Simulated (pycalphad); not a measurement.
CALPHAD calculation (pycalphad, COST 507 light-alloy database (1999)), 1 atm. No gas phase is included, though pure Mg would boil below 1650 K. The database dates from 1999; later assessments differ in places, in temperatures and in the compounds included. Diffusion is slow at the low end, where real alloys seldom reach equilibrium.

### Question
How does the equilibrium phase assembly of Mg-0.544Si-9.354Cu (wt.%) change on cooling from 1650 K to 370 K?

### Answer
| T (K) | phases above | phases below |
|---|---|---|
| 888.0 | liquid | hcp + liquid |
| 800.0 | hcp + liquid | hcp + liquid + MG2SI |
| 751.5 | hcp + liquid + MG2SI | CUMG2 + hcp + MG2SI |
Changes were sought between steps of 40 K, so a narrower field can be missed.

Database names, with the compositions (at.%) that they take in these runs: MG2SI: Mg 67 Si 33; CUMG2: Mg 67 Cu 33.
